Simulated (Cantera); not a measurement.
Predominance diagram of Cu at 975 K against the partial pressures of O₂ and H₂O (log10, bar). Cantera with NASA thermochemical tables; ideal gases at 1 bar, condensed phases pure. Candidates: Cu(s), CuO(s), Cu(OH)₂(s), Cu₂O(s). Only these pure phases compete in this equilibrium. 

```
log p(H₂O) \ log p(O₂)
        columns: -30, -28.5, -27, -25.6, -24.1, -22.6, -21.1, -19.7, -18.2, -16.7, -15.2, -13.8, -12.3, -10.8, -9.3, -7.9, -6.4, -4.9, -3.4, -2, -0.5, 1
      0  A A A A A B B B B B B B B B C C C C D D D D
   -1.2  A A A A B B B B B B B B B B C C C C D D D D
   -2.4  A A B B B B B B B B B B B B C C C C D D D D
   -3.6  A B B B B B B B B B B B B B C C C C D D D D
   -4.9  B B B B B B B B B B B B B B C C C C D D D D
   -6.1  B B B B B B B B B B B B B B C C C C D D D D
   -7.3  B B B B B B B B B B B B B B C C C C D D D D
   -8.5  B B B B B B B B B B B B B B C C C C D D D D
   -9.7  B B B B B B B B B B B B B B C C C C D D D D
  -10.9  B B B B B B B B B B B B B B C C C C D D D D
  -12.1  B B B B B B B B B B B B B B C C C C D D D D
  -13.4  B B B B B B B B B B B B B B C C C C D D D D
  -14.6  B B B B B B B B B B B B B B C C C C D D D D
  -15.8  B B B B B B B B B B B B B B C C C C D D D D
    -17  B B B B B B B B B B B B B B C C C C D D D D
```

A: out of reach (another gas would pass 10 bar, or a non-metal would condense); B: Cu(s); C: Cu₂O(s); D: CuO(s).
